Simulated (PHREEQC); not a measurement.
A solution holds 7.8 mmol/kgw NaOH and 0.039 mmol/kgw K2SiO3, at 50 °C. Closed to the air; pH follows from the charge balance.

The numbers come from PHREEQC with the ion-association model, wateq4f.dat.

Problem. Give the saturation index SI = log(IAP/K) of Chalcedony (SiO2), Quartz (SiO2), SiO2(a) (SiO2), before anything precipitates. Which could form?

Solution. Chalcedony -2.82; Quartz -2.46; SiO2(a) -3.58. All of them are undersaturated. (pH 11.13.)

At this temperature some constants are extrapolated from 25 °C, and those without enthalpy data are left unchanged.
